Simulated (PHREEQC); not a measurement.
PHREEQC input (Pitzer model, pitzer.dat):

```
SOLUTION 1
  temp 52
  units mol/kgw
  pH 7 charge
  S(6) 0.769
  Mg 4.059
  Cl 8
END
```

Output (species under 1e-10 mol/kgw left out):

```
Initial solution 1.

-----------------------------Solution composition------------------------------

	Elements           Molality       Moles

	Cl                8.000e+00   8.000e+00
	Mg                4.059e+00   4.059e+00
	S(6)              7.690e-01   7.690e-01

----------------------------Description of solution----------------------------

                                       pH  =  -1.794      Charge balance
                                       pe  =   4.000
    Specific Conductance (µS/cm,  52°C)  = 277102
                        Density (g/cm³)  =   1.26887
                               Volume (L)  =   1.14872
                        Activity of water  =   0.532
                 Ionic strength (mol/kgw)  =   1.321e+01
                       Mass of water (kg)  =   1.000e+00
                 Total alkalinity (eq/kg)  =  -1.420e+00
                       Temperature (°C)  =  52.00
                  Electrical balance (eq)  =   2.755e-11
 Percent error, 100*(Cat-|An|)/(Cat+|An|)  =   0.00
                               Iterations  =  27
                         Gamma iterations  =   7
                      Osmotic coefficient  =   2.56570
                         Density of water  =   0.98711
                                  Total H  = 1.124324e+02
                                  Total O  = 5.858222e+01

----------------------------Distribution of species----------------------------

                                                    MacInnes  MacInnes
                                MacInnes       Log       Log       Log    mole V
   Species          Molality    Activity  Molality  Activity     Gamma  cm³/mol

   H+              8.420e-01   6.220e+01    -0.075     1.794     1.869      0.00
   H2O             5.551e+01   5.316e-01     1.744    -0.274     0.000     18.25
Cl            8.000e+00
   Cl-             8.000e+00   6.156e+00     0.903     0.789    -0.114     20.96
Mg            4.059e+00
   Mg+2            4.059e+00   1.000e+03     0.608     3.118     2.510    -15.64
S(6)          7.690e-01
   HSO4-           5.780e-01   1.217e+00    -0.238     0.085     0.323     43.76
   SO4-2           1.910e-01   9.388e-05    -0.719    -4.027    -3.308     32.27

------------------------------Saturation indices-------------------------------

  Phase               SI** log IAP   log K(325 K,   1 atm)

  Bischofite       -1.21      3.05    4.26  MgCl2:6H2O
  Brucite         -16.85    -27.44  -10.58  Mg(OH)2
  Epsomite         -1.15     -2.83   -1.68  MgSO4:7H2O
  H2O(g)           -1.15     -0.27    0.87  H2O
  Hexahydrite      -0.91     -2.56   -1.64  MgSO4:6H2O
  Kieserite        -0.37     -1.18   -0.81  MgSO4:H2O
  Leonhardite      -1.12     -2.01   -0.89  MgSO4:4H2O
  MgCl2_2H2O       -8.35      4.15   12.49  MgCl2:2H2O
  MgCl2_4H2O       -2.84      3.60    6.43  MgCl2:4H2O
  Pentahydrite     -1.00     -2.28   -1.28  MgSO4:5H2O

**For a gas, SI = log10(fugacity). Fugacity = pressure * phi / 1 atm.
  For ideal gases, phi = 1.
```

This is a speciation only: nothing precipitates in the calculation. In brines, pH and single-ion activities rest on the MacInnes convention. At this temperature some constants are extrapolated from 25 °C, and those without enthalpy data are left unchanged. Rows of some solids may be left out of the saturation table. The pe isn't typed and stays at its default of 4, so the indices of metals, sulfur and redox gases mean little. Solids whose constants lack an enthalpy keep their 25 °C log K in the table.
